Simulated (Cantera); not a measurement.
Feed: 1 mol CH3SiH3, 0.0059 mol C3H8, a varied amount of H2, held at 34.0 mbar.

Points: T (K) = 1298, 1398, 1498, 1598, 1698, 1798, 1898, 1998, 2098, 2198, 2298, 2398, 2498, 2598; n(H2) (mol) = 3.9, 8.4, 18, 38, 81, 170, 370, 790, 1700.

Cantera's Mixture.equilibrate('TP', solver="vcs", rtol=1e-11, max_steps=5000) on the NASA tables stopped like this:

```
ERROR: FAILURE its = 5001!

*******************************************************************************
CanteraError thrown by MultiPhase::equilibrate:
VCS solver failed. Return code: -1
*******************************************************************************
```

### Question
What got this run through?

### Answer
One answer among several that fit: The failure is numerical, not chemical. The same input converged with solver="gibbs", rtol=1e-10, max_steps=50000, and the result passed a check of the equilibrium conditions:
```
   1298        3.9  C(gr) + SiC(b)
   1298        8.4  C(gr) + SiC(b)
   1298         18  C(gr) + SiC(b)
   1298         38  C(gr) + SiC(b)
   1298         81  SiC(b)
   1298        170  SiC(b)
   1298        370  SiC(b)
   1298        790  SiC(b)
   1298       1700  SiC(b)
   1398        3.9  C(gr) + SiC(b)
   1398        8.4  C(gr) + SiC(b)
   1398         18  C(gr) + SiC(b)
   1398         38  C(gr) + SiC(b)
   1398         81  C(gr) + SiC(b)
   1398        170  SiC(b)
   1398        370  SiC(b)
   1398        790  SiC(b)
   1398       1700  SiC(b)
   1498        3.9  C(gr) + SiC(b)
   1498        8.4  C(gr) + SiC(b)
   1498         18  C(gr) + SiC(b)
   1498         38  C(gr) + SiC(b)
   1498         81  C(gr) + SiC(b)
   1498        170  SiC(b)
   1498        370  SiC(b)
   1498        790  SiC(b)
   1498       1700  SiC(b)
   1598        3.9  C(gr) + SiC(b)
   1598        8.4  C(gr) + SiC(b)
   1598         18  C(gr) + SiC(b)
   1598         38  C(gr) + SiC(b)
   1598         81  C(gr) + SiC(b)
   1598        170  SiC(b)
   1598        370  SiC(b)
   1598        790  SiC(b)
   1598       1700  SiC(b)
   1698        3.9  C(gr) + SiC(b)
   1698        8.4  C(gr) + SiC(b)
   1698         18  C(gr) + SiC(b)
   1698         38  C(gr) + SiC(b)
   1698         81  C(gr) + SiC(b)
   1698        170  SiC(b)
   1698        370  SiC(b)
   1698        790  SiC(b)
   1698       1700  SiC(b)
   1798        3.9  C(gr) + SiC(b)
   1798        8.4  C(gr) + SiC(b)
   1798         18  C(gr) + SiC(b)
   1798         38  C(gr) + SiC(b)
   1798         81  SiC(b)
   1798        170  SiC(b)
   1798        370  SiC(b)
   1798        790  SiC(b)
   1798       1700  SiC(b)
   1898        3.9  C(gr) + SiC(b)
   1898        8.4  C(gr) + SiC(b)
   1898         18  C(gr) + SiC(b)
   1898         38  SiC(b)
   1898         81  SiC(b)
   1898        170  SiC(b)
   1898        370  SiC(b)
   1898        790  SiC(b)
   1898       1700  SiC(b)
   1998        3.9  C(gr) + SiC(b)
   1998        8.4  C(gr) + SiC(b)
   1998         18  SiC(b)
   1998         38  SiC(b)
   1998         81  SiC(b)
   1998        170  SiC(b)
   1998        370  SiC(b)
   1998        790  SiC(b)
   1998       1700  SiC(b)
   2098        3.9  C(gr) + SiC(b)
   2098        8.4  SiC(b)
   2098         18  SiC(b)
   2098         38  SiC(b)
   2098         81  SiC(b)
   2098        170  SiC(b)
   2098        370  SiC(b)
   2098        790  SiC(b)
   2098       1700  gas only
   2198        3.9  SiC(b)
   2198        8.4  SiC(b)
   2198         18  SiC(b)
   2198         38  SiC(b)
   2198         81  SiC(b)
   2198        170  SiC(b)
   2198        370  SiC(b)
   2198        790  gas only
   2198       1700  gas only
   2298        3.9  SiC(b)
   2298        8.4  SiC(b)
   2298         18  SiC(b)
   2298         38  SiC(b)
   2298         81  SiC(b)
   2298        170  gas only
   2298        370  gas only
   2298        790  gas only
   2298       1700  gas only
   2398        3.9  C(gr) + SiC(b)
   2398        8.4  C(gr) + SiC(b)
   2398         18  SiC(b)
   2398         38  SiC(b)
   2398         81  gas only
   2398        170  gas only
   2398        370  gas only
   2398        790  gas only
   2398       1700  gas only
   2498        3.9  C(gr) + SiC(b)
   2498        8.4  C(gr) + SiC(b)
   2498         18  C(gr)
   2498         38  gas only
   2498         81  gas only
   2498        170  gas only
   2498        370  gas only
   2498        790  gas only
   2498       1700  gas only
   2598        3.9  C(gr)
   2598        8.4  C(gr)
   2598         18  gas only
   2598         38  gas only
   2598         81  gas only
   2598        170  gas only
   2598        370  gas only
   2598        790  gas only
   2598       1700  gas only
```

The gas is ideal and each condensed phase is pure. The feed counts by its element totals alone.
